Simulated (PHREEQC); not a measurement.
PHREEQC input (ion-association model, wateq4f.dat):

```
SOLUTION 1
  temp 45
  units mol/kgw
  pH 7 charge
  N(-3) 0.0074
  Si 0.0025
  Na 0.005
END
```

Output:

```
Initial solution 1.

-----------------------------Solution composition------------------------------

	Elements           Molality       Moles

	N(-3)             7.400e-03   7.400e-03
	Na                5.000e-03   5.000e-03
	Si                2.500e-03   2.500e-03

----------------------------Description of solution----------------------------

                                       pH  =  10.794      Charge balance
                                       pe  =   4.000
                        Activity of water  =   1.000
                 Ionic strength (mol/kgw)  =   5.099e-03
                       Mass of water (kg)  =   1.000e+00
                 Total alkalinity (eq/kg)  =   1.240e-02
                       Temperature (°C)  =  45.00
                  Electrical balance (eq)  =   3.960e-16
 Percent error, 100*(Cat-|An|)/(Cat+|An|)  =   0.00
                               Iterations  =   8
                                  Total H  = 1.110449e+02
                                  Total O  = 5.551886e+01

----------------------------Distribution of species----------------------------

                                               Log       Log       Log    mole V
   Species          Molality    Activity  Molality  Activity     Gamma  cm³/mol

   OH-             2.647e-03   2.443e-03    -2.577    -2.612    -0.035     (0)
   H+              1.727e-11   1.608e-11   -10.763   -10.794    -0.031      0.00
   H2O             5.551e+01   9.997e-01     1.744    -0.000     0.000     18.19
H(0)          3.033e-33
   H2              1.516e-33   1.518e-33   -32.819   -32.819     0.001     (0)
N(-3)         7.400e-03
   NH3             7.340e-03   7.340e-03    -2.134    -2.134     0.000     (0)
   NH4+            5.986e-05   5.530e-05    -4.223    -4.257    -0.034     (0)
Na            5.000e-03
   Na+             5.000e-03   4.622e-03    -2.301    -2.335    -0.034     (0)
O(0)          4.040e-21
   O2              2.020e-21   2.022e-21   -20.695   -20.694     0.001     (0)
Si            2.500e-03
   H3SiO4-         2.333e-03   2.155e-03    -2.632    -2.667    -0.035     (0)
   H4SiO4          1.271e-04   1.272e-04    -3.896    -3.895     0.001     (0)
   H2SiO4-2        3.948e-05   2.900e-05    -4.404    -4.538    -0.134     (0)

------------------------------Saturation indices-------------------------------

  Phase               SI** log IAP   log K(318 K,   1 atm)

  Chalcedony       -0.56     -3.90   -3.33  SiO2
  Cristobalite     -0.56     -3.90   -3.33  SiO2
  H2(g)           -29.59    -32.82   -3.23  H2
  H2O(g)           -1.03     -0.00    1.03  H2O
  NH3(g)           -3.53     -2.13    1.39  NH3
  O2(g)           -17.69    -20.69   -3.01  O2
  Quartz           -0.19     -3.90   -3.70  SiO2
  Silicagel        -1.08     -3.90   -2.81  SiO2
  SiO2(a)          -1.34     -3.90   -2.56  SiO2

**For a gas, SI = log10(fugacity). Fugacity = pressure * phi / 1 atm.
  For ideal gases, phi = 1.
```

Precipitation was switched off in this run. Constants without temperature data keep their 25 °C values here. Rows of some solids may be left out of the saturation table. The pe isn't typed and stays at its default of 4, so the indices of metals, sulfur and redox gases mean little. Solids whose constants lack an enthalpy keep their 25 °C log K in the table.
